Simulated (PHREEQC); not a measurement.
Part of a PHREEQC output (ion-association model, phreeqc.dat) (species under 1e-09 mol/kgw left out):

```
Initial solution 1.

-----------------------------Solution composition------------------------------

	Elements           Molality       Moles

	F                 9.480e-03   9.480e-03
	S(6)              3.900e-02   3.900e-02
	Si                2.300e-04   2.300e-04

----------------------------Description of solution----------------------------

                                       pH  =   1.388      Charge balance
                                       pe  =   4.000
    Specific Conductance (µS/cm,  44°C)  = 24837
                        Density (g/cm³)  =   0.99312
                               Volume (L)  =   1.01098
                        Activity of water  =   0.998
                 Ionic strength (mol/kgw)  =   5.765e-02
                       Mass of water (kg)  =   1.000e+00
                 Total alkalinity (eq/kg)  =  -8.748e-02
                       Temperature (°C)  =  44.00
                  Electrical balance (eq)  =  -8.256e-17
 Percent error, 100*(Cat-|An|)/(Cat+|An|)  =  -0.00
                               Iterations  =  19
                                  Total H  = 1.110997e+02
                                  Total O  = 5.566255e+01

----------------------------Distribution of species----------------------------

                                               Log       Log       Log    mole V
   Species          Molality    Activity  Molality  Activity     Gamma  cm³/mol

   H+              4.846e-02   4.088e-02    -1.315    -1.388    -0.074      0.00
   H2O             5.551e+01   9.984e-01     1.744    -0.001     0.000     18.19
F             9.480e-03
   HF              8.474e-03   8.587e-03    -2.072    -2.066     0.006     13.18
   SiF6-2          1.456e-04   6.315e-05    -3.837    -4.200    -0.363     44.06
   F-              1.234e-04   9.823e-05    -3.909    -4.008    -0.099     -1.16
   HF2-            4.456e-06   3.596e-06    -5.351    -5.444    -0.093     22.80
S(6)          3.900e-02
   HSO4-           2.996e-02   2.417e-02    -1.524    -1.617    -0.093     41.36
   SO4-2           9.045e-03   3.902e-03    -2.044    -2.409    -0.365     16.88
Si            2.300e-04
   SiF6-2          1.456e-04   6.315e-05    -3.837    -4.200    -0.363     44.06
   H4SiO4          8.437e-05   8.550e-05    -4.074    -4.068     0.006     50.81

------------------------------Saturation indices-------------------------------

  Phase               SI** log IAP   log K(317 K,   1 atm)

  Chalcedony       -0.72     -4.07   -3.34  SiO2
  H2(g)           -10.87    -14.00   -3.13  H2
  H2O(g)           -1.05     -0.00    1.05  H2O
  O2(g)           -55.60    -58.61   -3.00  O2
  Quartz           -0.35     -4.07   -3.72  SiO2
  SiO2(a)          -1.50     -4.07   -2.56  SiO2

**For a gas, SI = log10(fugacity). Fugacity = pressure * phi / 1 atm.
  For ideal gases, phi = 1.
```

Q: What share of the Si does its main species hold, and what mean charge does dissolved Si carry?

A: SiF6-2 holds 63 % of the Si; over all its species the charge per Si is -1.27.

Precipitation was switched off in this run. Complexes and solids missing from the database can't appear. Away from 25 °C the constants follow the database's enthalpies or fits; those with neither stay at their 25 °C values. SiF6-2 is the database's only silicon fluoride. Rows of some solids may be left out of the saturation table. The pe isn't typed and stays at its default of 4, so the indices of metals, sulfur and redox gases mean little. Solids whose constants lack an enthalpy keep their 25 °C log K in the table.
